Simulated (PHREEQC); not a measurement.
Part of a PHREEQC output (ion-association model, wateq4f.dat) (species under 1e-09 mol/kgw left out):

```
Initial solution 1.

-----------------------------Solution composition------------------------------

	Elements           Molality       Moles

	As(3)             6.000e-03   6.000e-03
	Na                4.060e-01   4.060e-01
	S(-2)             2.000e-01   2.000e-01

----------------------------Description of solution----------------------------

                                       pH  =  12.842      Charge balance
                                       pe  =   4.000
                        Activity of water  =   0.988
                 Ionic strength (mol/kgw)  =   5.329e-01
                       Mass of water (kg)  =   1.000e+00
                 Total alkalinity (eq/kg)  =   4.060e-01
                       Temperature (°C)  =  20.00
                  Electrical balance (eq)  =   5.995e-15
 Percent error, 100*(Cat-|An|)/(Cat+|An|)  =   0.00
                               Iterations  =  10
                                  Total H  = 1.111706e+02
                                  Total O  = 5.559730e+01

----------------------------Distribution of species----------------------------

                                               Log       Log       Log    mole V
   Species          Molality    Activity  Molality  Activity     Gamma  cm³/mol

   OH-             7.404e-02   4.661e-02    -1.131    -1.332    -0.201     (0)
   H2O             5.551e+01   9.884e-01     1.744    -0.005     0.000     18.05
As(3)         6.000e-03
   H2AsO3-         5.372e-03   3.959e-03    -2.270    -2.402    -0.133     (0)
   AsS(OH)(HS)-    4.772e-04   3.240e-04    -3.321    -3.489    -0.168     (0)
   HAsO3-2         1.494e-04   4.406e-05    -3.826    -4.356    -0.530     (0)
   H3AsO3          8.606e-07   9.729e-07    -6.065    -6.012     0.053     (0)
   AsO3-3          8.002e-07   5.131e-08    -6.097    -7.290    -1.193     (0)
Na            4.060e-01
   Na+             4.060e-01   2.883e-01    -0.391    -0.540    -0.149     (0)
S(-2)         2.000e-01
   S-2             1.268e-01   2.695e-02    -0.897    -1.569    -0.672     (0)
   HS-             7.228e-02   4.550e-02    -1.141    -1.342    -0.201     (0)
   AsS(OH)(HS)-    4.772e-04   3.240e-04    -3.321    -3.489    -0.168     (0)
   H2S             5.929e-08   6.703e-08    -7.227    -7.174     0.053     (0)

------------------------------Saturation indices-------------------------------

  Phase               SI** log IAP   log K(293 K,   1 atm)

  Arsenolite      -10.54    -12.01   -1.47  As2O3
  As2S3(am)        -8.91    -54.54  -45.63  As2S3
  As_native       -43.65    -56.52  -12.88  As
  Claudetite      -10.58    -12.01   -1.42  As2O3
  H2(g)           -33.68    -36.81   -3.13  H2
  H2O(g)           -1.65     -0.01    1.64  H2O
  H2S(g)           -6.23     -7.17   -0.94  H2S
  O2(g)           -17.55    -20.41   -2.85  O2
  Orpiment         -7.46    -54.54  -47.09  As2S3
  Realgar         -16.69    -37.02  -20.33  AsS
  Sulfur           21.56      6.43  -15.12  S

**For a gas, SI = log10(fugacity). Fugacity = pressure * phi / 1 atm.
  For ideal gases, phi = 1.
```

Q: What share of the As does its main species hold, and what mean charge does dissolved As carry?

A: H2AsO3- holds 90 % of the As; over all its species the charge per As is -1.03.

This is a speciation only: nothing precipitates in the calculation. With this much S-2 the pH rests on the database's HS-/S-2 constant; if that pK is higher, the solution is more alkaline. The database's pK near 12.9 for HS-/S-2 is now thought far too low, so its S-2 is overstated. The polysulfide entries of wateq4f.dat were taken out for this run. Rows of some solids may be left out of the saturation table. The pe isn't typed and stays at its default of 4, so the indices of metals, sulfur and redox gases mean little.
